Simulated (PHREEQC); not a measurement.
Part of a PHREEQC output (ion-association model, wateq4f.dat) (species under 1e-09 mol/kgw left out):

```
Initial solution 1.

-----------------------------Solution composition------------------------------

	Elements           Molality       Moles

	N(-3)             8.600e-03   8.600e-03
	S(6)              4.300e-03   4.300e-03

----------------------------Description of solution----------------------------

                                       pH  =   5.757      Charge balance
                                       pe  =   4.000
                        Activity of water  =   1.000
                 Ionic strength (mol/kgw)  =   1.235e-02
                       Mass of water (kg)  =   1.000e+00
                 Total alkalinity (eq/kg)  =   5.925e-13
                       Temperature (°C)  =  25.00
                  Electrical balance (eq)  =   2.791e-11
 Percent error, 100*(Cat-|An|)/(Cat+|An|)  =   0.00
                               Iterations  =   5
                                  Total H  = 1.110468e+02
                                  Total O  = 5.552342e+01

----------------------------Distribution of species----------------------------

                                               Log       Log       Log    mole V
   Species          Molality    Activity  Molality  Activity     Gamma  cm³/mol

   H+              1.932e-06   1.751e-06    -5.714    -5.757    -0.043      0.00
   OH-             6.416e-09   5.715e-09    -8.193    -8.243    -0.050     (0)
   H2O             5.551e+01   9.998e-01     1.744    -0.000     0.000     18.07
N(-3)         8.600e-03
   NH4+            8.321e-03   7.431e-03    -2.080    -2.129    -0.049     (0)
   NH4SO4-         2.763e-04   2.474e-04    -3.559    -3.607    -0.048     (0)
   NH3             2.418e-06   2.418e-06    -5.617    -5.617     0.000     (0)
S(6)          4.300e-03
   SO4-2           4.023e-03   2.585e-03    -2.395    -2.588    -0.192     (0)
   NH4SO4-         2.763e-04   2.474e-04    -3.559    -3.607    -0.048     (0)
   HSO4-           4.923e-07   4.401e-07    -6.308    -6.356    -0.049     (0)

------------------------------Saturation indices-------------------------------

  Phase               SI** log IAP   log K(298 K,   1 atm)

  H2(g)           -19.51    -22.66   -3.15  H2
  H2O(g)           -1.51     -0.00    1.51  H2O
  NH3(g)           -7.39     -5.62    1.77  NH3
  O2(g)           -44.16    -47.05   -2.89  O2

**For a gas, SI = log10(fugacity). Fugacity = pressure * phi / 1 atm.
  For ideal gases, phi = 1.
```

Q: What share of the S does its main species hold, and what mean charge does dissolved S carry?

A: SO4-2 holds 94 % of the S; over all its species the charge per S is -1.94.

No solid was allowed to form. Rows of some solids may be left out of the saturation table. The pe isn't typed and stays at its default of 4, so the indices of metals, sulfur and redox gases mean little.
